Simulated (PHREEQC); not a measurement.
# Arsenic or selenium liquor (model solution)

Solution (20 °C): 1.4 mmol/kgw NaAsO2, 5.6 mmol/kgw H2SO4 and 0.39 mmol/kgw NaCl. Closed to the air; pH follows from the charge balance.

All values are PHREEQC results (ion-association model, wateq4f.dat), not measurements.

This is a speciation only: nothing precipitates in the calculation.

Task: What pH, ionic strength does the model give?

Result: pH 2.14; ionic strength 0.0137 mol/kgw.

Task: In which forms is Na present?

Result: Na+ 99 %, NaSO4- 1.2 % of the Na.

Complexes and solids missing from the database can't appear.
